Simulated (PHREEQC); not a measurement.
0.1 mol of SiO2(a) (SiO2) is brought to equilibrium with 1 kg of water, at several temperatures. O2 is buffered at 0.21 atm. CO2 from the air is kept out. Names ending in (a), (am) or -a are amorphous solids. Solids allowed: SiO2(a). Others were left out.

Equilibrium calculation in PHREEQC: ion-association model, phreeqc.dat.

```json
[
 {"T (°C)": "0", "pH": "6.60", "dissolved Si (mol/kgw)": "0.00116", "H4SiO4 (mol/kgw)": "0.00116"},
 {"T (°C)": "6.7", "pH": "6.50", "dissolved Si (mol/kgw)": "0.00134", "H4SiO4 (mol/kgw)": "0.00134"},
 {"T (°C)": "13.3", "pH": "?", "dissolved Si (mol/kgw)": "0.00154", "H4SiO4 (mol/kgw)": "0.00154"},
 {"T (°C)": "20", "pH": "?", "dissolved Si (mol/kgw)": "0.00176", "H4SiO4 (mol/kgw)": "0.00176"},
 {"T (°C)": "26.7", "pH": "?", "dissolved Si (mol/kgw)": "0.00201", "H4SiO4 (mol/kgw)": "0.00200"},
 {"T (°C)": "33.3", "pH": "?", "dissolved Si (mol/kgw)": "0.00226", "H4SiO4 (mol/kgw)": "0.00226"},
 {"T (°C)": "40", "pH": "6.10", "dissolved Si (mol/kgw)": "0.00255", "H4SiO4 (mol/kgw)": "0.00254"},
 {"T (°C)": "46.7", "pH": "6.03", "dissolved Si (mol/kgw)": "0.00285", "H4SiO4 (mol/kgw)": "0.00285"},
 {"T (°C)": "53.3", "pH": "?", "dissolved Si (mol/kgw)": "0.00317", "H4SiO4 (mol/kgw)": "0.00317"},
 {"T (°C)": "60", "pH": "5.91", "dissolved Si (mol/kgw)": "0.00351", "H4SiO4 (mol/kgw)": "0.00351"},
 {"T (°C)": "66.7", "pH": "5.86", "dissolved Si (mol/kgw)": "0.00388", "H4SiO4 (mol/kgw)": "0.00388"},
 {"T (°C)": "73.3", "pH": "5.81", "dissolved Si (mol/kgw)": "0.00427", "H4SiO4 (mol/kgw)": "0.00427"},
 {"T (°C)": "80", "pH": "?", "dissolved Si (mol/kgw)": "0.00468", "H4SiO4 (mol/kgw)": "0.00468"},
 {"T (°C)": "86.7", "pH": "?", "dissolved Si (mol/kgw)": "0.00511", "H4SiO4 (mol/kgw)": "0.00511"},
 {"T (°C)": "93.3", "pH": "5.67", "dissolved Si (mol/kgw)": "0.00556", "H4SiO4 (mol/kgw)": "0.00556"},
 {"T (°C)": "100", "pH": "5.63", "dissolved Si (mol/kgw)": "0.00604", "H4SiO4 (mol/kgw)": "0.00604"}
]
```

Question: Fill in the missing entries.

Answer: 
- 13.3, pH: 6.41
- 20, pH: 6.32
- 26.7, pH: 6.24
- 33.3, pH: 6.17
- 53.3, pH: 5.97
- 80, pH: 5.76
- 86.7, pH: 5.72

At this temperature some constants are extrapolated from 25 °C, and those without enthalpy data are left unchanged.
